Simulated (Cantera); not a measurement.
## Premixed flame

A freely propagating, adiabatic, planar premixed flame of C2H6 : O2 : N2 = 1 : 2.69 : 11.6 (molar parts), unburnt at 700 K and 100.0 Torr; mixture-averaged transport, grid criteria slope 0.08 and curve 0.16, no radiation.

Computed with Cantera and GRI-Mech 3.0 (53 species, 325 reactions). Burning velocities carry a grid error of a few per cent, more on coarse grids.

| z (mm) | T (K) | u (m/s) | x C2H6 | x O2 | x CH4 | x H2 | x CO2 | x CO |
|---|---|---|---|---|---|---|---|---|
| -6.03 | 700 | 1.80 | 0.0653 | 0.176 | 1.12e-6 | 0.00220 | 1.27e-7 | 4.76e-6 |
| -4.02 | 702 | 1.81 | 0.0650 | 0.175 | 1.27e-5 | 0.00622 | 2.35e-6 | 6.25e-5 |
| -3.02 | 709 | 1.83 | 0.0646 | 0.173 | 5.81e-5 | 0.0110 | 1.64e-5 | 0.000324 |
| -2.01 | 764 | 2.00 | 0.0623 | 0.167 | 0.000388 | 0.0202 | 0.000207 | 0.00259 |
| -1.01 | 1120 | 3.03 | 0.0423 | 0.132 | 0.00252 | 0.0356 | 0.00283 | 0.0215 |
| -0.503 | 1484 | 4.14 | 0.0160 | 0.0914 | 0.00408 | 0.0434 | 0.00773 | 0.0476 |
| 0 | 1818 | 5.17 | 0.00106 | 0.0485 | 0.00250 | 0.0449 | 0.0158 | 0.0758 |
| 0.503 | 1981 | 5.67 | 7.63e-6 | 0.0223 | 0.000489 | 0.0399 | 0.0252 | 0.0854 |
| 1.01 | 2027 | 5.79 | 1.50e-8 | 0.0111 | 5.11e-5 | 0.0358 | 0.0336 | 0.0820 |
| 2.01 | 2045 | 5.82 | <1e-8 | 0.00515 | 4.17e-7 | 0.0344 | 0.0439 | 0.0734 |
| 4.02 | 2055 | 5.83 | <1e-8 | 0.00386 | <1e-8 | 0.0355 | 0.0499 | 0.0680 |
| 8.04 | 2065 | 5.86 | <1e-8 | 0.00356 | <1e-8 | 0.0358 | 0.0512 | 0.0669 |
| 16.1 | 2081 | 5.89 | <1e-8 | 0.00325 | <1e-8 | 0.0356 | 0.0514 | 0.0669 |
x: mole fraction of selected species; z is measured from the peak of heat release.

```json
{
  "laminar_burning_velocity": "179 cm/s",
  "thermal_thickness": "2.01 mm",
  "peak x(CH4)": "0.00410",
  "peak x(H2)": "0.0454",
  "peak x(CO)": "0.0854",
  "grid_points": "163"
}
```
